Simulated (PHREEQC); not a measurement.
PHREEQC input (Pitzer model, pitzer.dat):

```
SOLUTION 1
  temp 25
  units mol/kgw
  pH 7 charge
  Br 0.114
  Li 0.074
  S(6) 0.0044
  Mg 0.0044
  K 0.04
END
```

Output (species under 1e-08 mol/kgw left out):

```
Initial solution 1.

-----------------------------Solution composition------------------------------

	Elements           Molality       Moles

	Br                1.140e-01   1.140e-01
	K                 4.000e-02   4.000e-02
	Li                7.400e-02   7.400e-02
	Mg                4.400e-03   4.400e-03
	S(6)              4.400e-03   4.400e-03

----------------------------Description of solution----------------------------

                                       pH  =   6.952      Charge balance
                                       pe  =   4.000
    Specific Conductance (µS/cm,  25°C)  = 12555
                        Density (g/cm³)  =   1.00560
                               Volume (L)  =   1.00608
                        Activity of water  =   0.996
                 Ionic strength (mol/kgw)  =   1.316e-01
                       Mass of water (kg)  =   1.000e+00
                 Total alkalinity (eq/kg)  =   1.365e-16
                       Temperature (°C)  =  25.00
                  Electrical balance (eq)  =  -1.356e-12
 Percent error, 100*(Cat-|An|)/(Cat+|An|)  =  -0.00
                               Iterations  =   6
                         Gamma iterations  =   3
                      Osmotic coefficient  =   0.92427
                         Density of water  =   0.99704
                                  Total H  = 1.110124e+02
                                  Total O  = 5.552382e+01

----------------------------Distribution of species----------------------------

                                                    MacInnes  MacInnes
                                MacInnes       Log       Log       Log    mole V
   Species          Molality    Activity  Molality  Activity     Gamma  cm³/mol

   H+              1.388e-07   1.117e-07    -6.858    -6.952    -0.094      0.00
   OH-             1.270e-07   9.026e-08    -6.896    -7.045    -0.148     -3.65
   H2O             5.551e+01   9.961e-01     1.744    -0.002     0.000     18.07
Br            1.140e-01
   Br-             1.140e-01   8.534e-02    -0.943    -1.069    -0.126     24.96
K             4.000e-02
   K+              4.000e-02   3.067e-02    -1.398    -1.513    -0.115      9.28
Li            7.400e-02
   Li+             7.400e-02   5.880e-02    -1.131    -1.231    -0.100     -1.10
Mg            4.400e-03
   Mg+2            4.400e-03   1.558e-03    -2.357    -2.807    -0.451    -21.06
   MgOH+           2.953e-08   2.157e-08    -7.530    -7.666    -0.137     (0)
S(6)          4.400e-03
   SO4-2           4.400e-03   1.180e-03    -2.357    -2.928    -0.572     16.07
   HSO4-           1.774e-08   1.255e-08    -7.751    -7.901    -0.150     40.58

------------------------------Saturation indices-------------------------------

  Phase               SI** log IAP   log K(298 K,   1 atm)

  Arcanite         -4.08     -5.95   -1.88  K2SO4
  Brucite          -6.02    -16.90  -10.88  Mg(OH)2
  Epsomite         -3.90     -5.75   -1.85  MgSO4:7H2O
  H2O(g)           -1.50     -0.00    1.50  H2O
  Hexahydrite      -4.18     -5.75   -1.57  MgSO4:6H2O
  Kieserite        -5.47     -5.74   -0.27  MgSO4:H2O
  Leonhardite      -4.86     -5.74   -0.89  MgSO4:4H2O
  Leonite          -7.72    -11.70   -3.98  K2Mg(SO4)2:4H2O
  Misenite        -63.51    -74.32  -10.81  K8H6(SO4)7
  Pentahydrite     -4.46     -5.74   -1.28  MgSO4:5H2O
  Schoenite        -7.37    -11.70   -4.33  K2Mg(SO4)2:6H2O

**For a gas, SI = log10(fugacity). Fugacity = pressure * phi / 1 atm.
  For ideal gases, phi = 1.
```

Precipitation was switched off in this run. Species that the database lacks are ignored. Rows of some solids may be left out of the saturation table. The pe isn't typed and stays at its default of 4, so the indices of metals, sulfur and redox gases mean little.
